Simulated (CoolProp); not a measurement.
The fluid at 298.15 K and 7.68 MPa flows at 0.61 m/s in a round tube of 20 mm bore and 45 µm roughness, fully developed (64/Re and Nu = 3.66 if laminar; Colebrook and Gnielinski if turbulent). The same conditions are run with several fluids, on thermodynamics alone (safety and materials aside).

Model: reference Helmholtz-energy equation of state of each fluid (CHF3 (R23): Penoncello 2003; n-nonane: Lemmon 2006; water: Wagner 2002; benzene: Thol 2012; propane: Lemmon 2009), in CoolProp.

```json
[
 {"fluid": "CHF3 (R23)", "Reynolds number": "153000", "Darcy friction factor": "0.0252", "pressure drop (Pa/m)": "216", "heat-transfer coefficient (W/(m² K))": "2410", "mass flow (kg/h)": "635"},
 {"fluid": "n-nonane", "Reynolds number": "12400", "Darcy friction factor": "0.0328", "pressure drop (Pa/m)": "220", "heat-transfer coefficient (W/(m² K))": "817", "mass flow (kg/h)": "497"},
 {"fluid": "water", "Reynolds number": "13700", "Darcy friction factor": "0.0322", "pressure drop (Pa/m)": "299", "heat-transfer coefficient (W/(m² K))": "3300", "mass flow (kg/h)": "690"},
 {"fluid": "benzene", "Reynolds number": "16700", "Darcy friction factor": "0.0311", "pressure drop (Pa/m)": "255", "heat-transfer coefficient (W/(m² K))": "1030", "mass flow (kg/h)": "607"},
 {"fluid": "propane", "Reynolds number": "56700", "Darcy friction factor": "0.0268", "pressure drop (Pa/m)": "127", "heat-transfer coefficient (W/(m² K))": "1520", "mass flow (kg/h)": "352"}
]
```

Transport values come from each fluid's own correlations.
